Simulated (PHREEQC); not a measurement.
Part of a PHREEQC output (ion-association model, wateq4f.dat) (species under 1e-09 mol/kgw left out):

```
Initial solution 1.

-----------------------------Solution composition------------------------------

	Elements           Molality       Moles

	Cl                1.100e-01   1.100e-01
	K                 1.560e-02   1.560e-02
	N(-3)             1.100e-01   1.100e-01
	Na                1.540e-01   1.540e-01
	P                 7.800e-03   7.800e-03
	S(-2)             7.700e-02   7.700e-02

----------------------------Description of solution----------------------------

                                       pH  =   8.657      Charge balance
                                       pe  =   4.000
                        Activity of water  =   0.992
                 Ionic strength (mol/kgw)  =   2.090e-01
                       Mass of water (kg)  =   1.000e+00
                 Total alkalinity (eq/kg)  =   1.618e-01
                       Temperature (°C)  =  66.00
                  Electrical balance (eq)  =   2.161e-15
 Percent error, 100*(Cat-|An|)/(Cat+|An|)  =   0.00
                               Iterations  =   8
                                  Total H  = 1.114604e+02
                                  Total O  = 5.553750e+01

----------------------------Distribution of species----------------------------

                                               Log       Log       Log    mole V
   Species          Molality    Activity  Molality  Activity     Gamma  cm³/mol

   OH-             8.319e-05   5.696e-05    -4.080    -4.244    -0.165     (0)
   H+              2.815e-09   2.204e-09    -8.550    -8.657    -0.106      0.00
   H2O             5.551e+01   9.919e-01     1.744    -0.004     0.000     18.38
Cl            1.100e-01
   Cl-             1.100e-01   7.586e-02    -0.959    -1.120    -0.161     (0)
K             1.560e-02
   K+              1.555e-02   1.072e-02    -1.808    -1.970    -0.161     (0)
   KHPO4-          5.455e-05   3.967e-05    -4.263    -4.402    -0.138     (0)
N(-3)         1.100e-01
   NH3             7.728e-02   7.728e-02    -1.112    -1.112     0.000     (0)
   NH4+            3.272e-02   2.377e-02    -1.485    -1.624    -0.139     (0)
Na            1.540e-01
   Na+             1.534e-01   1.109e-01    -0.814    -0.955    -0.141     (0)
   NaHPO4-         5.642e-04   4.104e-04    -3.249    -3.387    -0.138     (0)
P             7.800e-03
   HPO4-2          7.090e-03   1.898e-03    -2.149    -2.722    -0.572     (0)
   NaHPO4-         5.642e-04   4.104e-04    -3.249    -3.387    -0.138     (0)
   H2PO4-          7.571e-05   5.506e-05    -4.121    -4.259    -0.138     (0)
   KHPO4-          5.455e-05   3.967e-05    -4.263    -4.402    -0.138     (0)
   PO4-3           1.547e-05   7.976e-07    -4.810    -6.098    -1.288     (0)
S(-2)         7.700e-02
   HS-             7.645e-02   5.234e-02    -1.117    -1.281    -0.165     (0)
   H2S             4.282e-04   4.493e-04    -3.368    -3.347     0.021     (0)
   S-2             1.265e-04   3.386e-05    -3.898    -4.470    -0.572     (0)

------------------------------Saturation indices-------------------------------

  Phase               SI** log IAP   log K(339 K,   1 atm)

  H2(g)           -25.31    -28.62   -3.31  H2
  H2O(g)           -0.58     -0.00    0.58  H2O
  H2S(g)           -1.95     -3.35   -1.40  H2S
  Halite           -3.74     -2.08    1.66  NaCl
  NH3(g)           -2.16     -1.11    1.05  NH3
  O2(g)           -20.44    -23.52   -3.08  O2
  Sulfur           17.86      3.53  -14.33  S

**For a gas, SI = log10(fugacity). Fugacity = pressure * phi / 1 atm.
  For ideal gases, phi = 1.
```

### Question
What share of the P does its main species hold, and what mean charge does dissolved P carry?

### Answer
HPO4-2 holds 91 % of the P; over all its species the charge per P is -1.91.

Precipitation was switched off in this run. H3PO4, which wateq4f.dat lacks, is added to it with the constant of phreeqc.dat. Away from 25 °C the constants follow the database's enthalpies or fits; those with neither stay at their 25 °C values. The polysulfide entries of wateq4f.dat were taken out for this run. Rows of some solids may be left out of the saturation table. The pe isn't typed and stays at its default of 4, so the indices of metals, sulfur and redox gases mean little. Solids whose constants lack an enthalpy keep their 25 °C log K in the table.
